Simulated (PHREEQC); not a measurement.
Part of a PHREEQC output (ion-association model, phreeqc.dat) (species under 1e-09 mol/kgw left out):

```
Initial solution 1.

-----------------------------Solution composition------------------------------

	Elements           Molality       Moles

	Cl                8.700e-02   8.700e-02
	F                 3.900e-03   3.900e-03
	N(-3)             9.000e-04   9.000e-04
	P                 3.800e-02   3.800e-02
	Si                4.500e-04   4.500e-04

----------------------------Description of solution----------------------------

                                       pH  =   1.126      Charge balance
                                       pe  =   4.000
    Specific Conductance (µS/cm,  25°C)  = 32194
                        Density (g/cm³)  =   1.00063
                               Volume (L)  =   1.00639
                        Activity of water  =   0.996
                 Ionic strength (mol/kgw)  =   9.118e-02
                       Mass of water (kg)  =   1.000e+00
                 Total alkalinity (eq/kg)  =  -1.280e-01
                       Temperature (°C)  =  25.00
                  Electrical balance (eq)  =   2.867e-15
 Percent error, 100*(Cat-|An|)/(Cat+|An|)  =   0.00
                               Iterations  =  10
                                  Total H  = 1.112214e+02
                                  Total O  = 5.565980e+01

----------------------------Distribution of species----------------------------

                                               Log       Log       Log    mole V
   Species          Molality    Activity  Molality  Activity     Gamma  cm³/mol

   H+              9.023e-02   7.481e-02    -1.045    -1.126    -0.081      0.00
   H2O             5.551e+01   9.963e-01     1.744    -0.002     0.000     18.07
Cl            8.700e-02
   Cl-             8.700e-02   6.727e-02    -1.060    -1.172    -0.112     18.33
F             3.900e-03
   HF              3.528e-03   3.602e-03    -2.453    -2.443     0.009     12.50
   SiF6-2          5.492e-05   2.128e-05    -4.260    -4.672    -0.412     43.59
   F-              4.178e-05   3.211e-05    -4.379    -4.493    -0.114     -1.06
   HF2-            5.643e-07   4.438e-07    -6.248    -6.353    -0.104     22.32
N(-3)         9.000e-04
   NH4+            9.000e-04   6.774e-04    -3.046    -3.169    -0.123     18.16
P             3.800e-02
   H3PO4           3.403e-02   3.475e-02    -1.468    -1.459     0.009     47.41
   H2PO4-          3.974e-03   3.155e-03    -2.401    -2.501    -0.100     33.57
   HPO4-2          6.758e-09   2.618e-09    -8.170    -8.582    -0.412      7.73
Si            4.500e-04
   H4SiO4          3.951e-04   4.035e-04    -3.403    -3.394     0.009     52.08
   SiF6-2          5.492e-05   2.128e-05    -4.260    -4.672    -0.412     43.59

------------------------------Saturation indices-------------------------------

  Phase               SI** log IAP   log K(298 K,   1 atm)

  Chalcedony        0.16     -3.39   -3.55  SiO2
  H2(g)           -10.30    -13.40   -3.10  H2
  H2O(g)           -1.50     -0.00    1.50  H2O
  NH3(g)          -13.08    -11.29    1.80  NH3
  O2(g)           -62.69    -65.58   -2.89  O2
  Quartz            0.59     -3.39   -3.98  SiO2
  SiO2(a)          -0.68     -3.39   -2.71  SiO2

**For a gas, SI = log10(fugacity). Fugacity = pressure * phi / 1 atm.
  For ideal gases, phi = 1.
```

Question: What share of the F does its main species hold, and what mean charge does dissolved F carry?

Answer: HF holds 90 % of the F; over all its species the charge per F is -0.04.

Precipitation was switched off in this run. Examples of supersaturated solids here: Quartz (slow to form), Chalcedony (slow to form). Others may be too. SiF6-2 is the database's only silicon fluoride. Rows of some solids may be left out of the saturation table. The pe isn't typed and stays at its default of 4, so the indices of metals, sulfur and redox gases mean little.
